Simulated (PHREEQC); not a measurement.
PHREEQC input (ion-association model, wateq4f.dat):

```
SOLUTION_SPECIES
  PO4-3 + 3H+ = H3PO4  # constants of phreeqc.dat
    -log_k 21.721
    -delta_h -10.1 kJ
SOLUTION 1
  temp 25
  units mol/kgw
  pH 7 charge
  P 0.0045
  Cl 0.0003
  S(6) 0.0029
  Ni 0.0029
  C(4) 1 CO2(g) 0
END
```

Output (species under 1e-12 mol/kgw left out):

```
Initial solution 1.

-----------------------------Solution composition------------------------------

	Elements           Molality       Moles

	C(4)              3.395e-02   3.395e-02  Equilibrium with CO2(g)
	Cl                3.000e-04   3.000e-04
	Ni                2.900e-03   2.900e-03
	P                 4.500e-03   4.500e-03
	S(6)              2.900e-03   2.900e-03

----------------------------Description of solution----------------------------

                                       pH  =   2.543      Charge balance
                                       pe  =   4.000
                        Activity of water  =   0.999
                 Ionic strength (mol/kgw)  =   1.272e-02
                       Mass of water (kg)  =   1.000e+00
                 Total alkalinity (eq/kg)  =  -4.800e-03
                       Total CO2 (mol/kg)  =   3.395e-02
                       Temperature (°C)  =  25.00
                  Electrical balance (eq)  =   1.069e-14
 Percent error, 100*(Cat-|An|)/(Cat+|An|)  =   0.00
                               Iterations  =  11
                                  Total H  = 1.110262e+02
                                  Total O  = 5.560373e+01

----------------------------Distribution of species----------------------------

                                               Log       Log       Log    mole V
   Species          Molality    Activity  Molality  Activity     Gamma  cm³/mol

   H+              3.162e-03   2.863e-03    -2.500    -2.543    -0.043      0.00
   OH-             3.928e-12   3.493e-12   -11.406   -11.457    -0.051     (0)
   H2O             5.551e+01   9.992e-01     1.744    -0.000     0.000     18.07
C(4)          3.395e-02
   CO2             3.395e-02   3.405e-02    -1.469    -1.468     0.001     (0)
   HCO3-           5.900e-06   5.284e-06    -5.229    -5.277    -0.048     (0)
   NiHCO3+         1.288e-06   1.149e-06    -5.890    -5.940    -0.050     (0)
   NiCO3           1.008e-09   1.011e-09    -8.997    -8.995     0.001     (0)
Cl            3.000e-04
   Cl-             2.988e-04   2.659e-04    -3.525    -3.575    -0.051     (0)
   NiCl+           1.180e-06   1.052e-06    -5.928    -5.978    -0.050     (0)
   NiCl2           1.013e-09   1.016e-09    -8.995    -8.993     0.001     (0)
Ni            2.900e-03
   Ni+2            2.491e-03   1.575e-03    -2.604    -2.803    -0.199     (0)
   NiSO4           4.068e-04   4.079e-04    -3.391    -3.389     0.001     (0)
   NiHCO3+         1.288e-06   1.149e-06    -5.890    -5.940    -0.050     (0)
   NiCl+           1.180e-06   1.052e-06    -5.928    -5.978    -0.050     (0)
   Ni(SO4)2-2      4.600e-08   2.910e-08    -7.337    -7.536    -0.199     (0)
   NiCl2           1.013e-09   1.016e-09    -8.995    -8.993     0.001     (0)
   NiCO3           1.008e-09   1.011e-09    -8.997    -8.995     0.001     (0)
   NiOH+           8.509e-11   7.588e-11   -10.070   -10.120    -0.050     (0)
P             4.500e-03
   H2PO4-          3.269e-03   2.928e-03    -2.486    -2.533    -0.048     (0)
   H3PO4           1.231e-03   1.234e-03    -2.910    -2.909     0.001     (0)
   HPO4-2          9.925e-08   6.348e-08    -7.003    -7.197    -0.194     (0)
S(6)          2.900e-03
   SO4-2           2.079e-03   1.328e-03    -2.682    -2.877    -0.195     (0)
   HSO4-           4.142e-04   3.697e-04    -3.383    -3.432    -0.049     (0)
   NiSO4           4.068e-04   4.079e-04    -3.391    -3.389     0.001     (0)
   Ni(SO4)2-2      4.600e-08   2.910e-08    -7.337    -7.536    -0.199     (0)

------------------------------Saturation indices-------------------------------

  Phase               SI** log IAP   log K(298 K,   1 atm)

  Bunsenite       -10.17      2.28   12.45  NiO
  CO2(g)           -0.00     -1.47   -1.47  CO2
  H2(g)           -13.09    -16.24   -3.15  H2
  H2O(g)           -1.51     -0.00    1.51  H2O
  Morenosite       -3.32     -5.68   -2.36  NiSO4:7H2O
  Ni(OH)2          -8.52      2.28   10.80  Ni(OH)2
  Ni3(PO4)2       -11.11    -42.41  -31.30  Ni3(PO4)2
  Ni4(OH)6SO4     -30.83      1.17   32.00  Ni4(OH)6SO4
  O2(g)           -57.02    -59.91   -2.89  O2
  Retgersite       -3.64     -5.68   -2.04  NiSO4:6H2O

**For a gas, SI = log10(fugacity). Fugacity = pressure * phi / 1 atm.
  For ideal gases, phi = 1.
```

Precipitation was switched off in this run. H3PO4, which wateq4f.dat lacks, is added to it with the constant of phreeqc.dat. The database has no phosphate complexes of Ni. Rows of some solids may be left out of the saturation table. The pe isn't typed and stays at its default of 4, so the indices of metals, sulfur and redox gases mean little.
